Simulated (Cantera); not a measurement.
A freely propagating, adiabatic, planar premixed flame of C₂H₄ : O₂ : N₂ = 1 : 3.61 : 13.6 (molar parts), equivalence ratio 0.83, unburnt at 648 K and 7.99 atm; mixture-averaged transport, grid criteria slope 0.08 and curve 0.16, no radiation.

Model: GRI-Mech 3.0 (53 species, 325 reactions), integrated in Cantera. GRI-Mech 3.0 was tuned for natural gas; its chemistry of ethylene as a main component is partial and can be far from experiment. Burning velocities carry a grid error of a few per cent, more on coarse grids.

Q: Predict: laminar burning velocity; thermal thickness; peak x(CH₂CO); peak x(HCN); peak x(CH₄); peak x(CH₂O).

A: 
```json
{
  "laminar_burning_velocity": "161 cm/s",
  "thermal_thickness": "0.0402 mm",
  "peak x(CH₂CO)": "0.00323",
  "peak x(HCN)": "1.25e-6",
  "peak x(CH₄)": "0.000979",
  "peak x(CH₂O)": "0.00174"
}
```
